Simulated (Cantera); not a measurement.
Predominance diagram of Ti at 1125 K against the partial pressures of O2 and CO (log10, bar). Source: NASA polynomial tables (part measured, part estimated), evaluated in Cantera. Candidates: Ti(α), TiC(s), TiO(s), TiO2(rutile), Ti2O3(s), Ti3O5(s), Ti4O7(s). Only these pure phases compete in this equilibrium. TiC, TiO: taken at fixed stoichiometry. Not in the tables: Magnéli phases beyond Ti4O7, TiC-TiO solid solutions.

Question: Which phase is stable at these pairs, and which metal-bearing vapour leads over it? (-18.2, -2); (-20.6, -11); (-6.2, -5); (-20.6, -3.5); (-20.6, -14); (-23, -17); (-3.8, -9.5)

Answer: 
```tsv
log p(O2)	log p(CO)	phase	chief vapour	log p (bar)
-18.2	-2	TiO2(rutile)	TiO2	-19.2
-20.6	-11	TiO2(rutile)	TiO2	-19.2
-6.2	-5	TiO2(rutile)	TiO2	-19.2
-20.6	-3.5	TiO2(rutile)	TiO2	-19.2
-20.6	-14	TiO2(rutile)	TiO2	-19.2
-23	-17	TiO2(rutile)	TiO2	-19.2
-3.8	-9.5	TiO2(rutile)	TiO2	-19.2
```
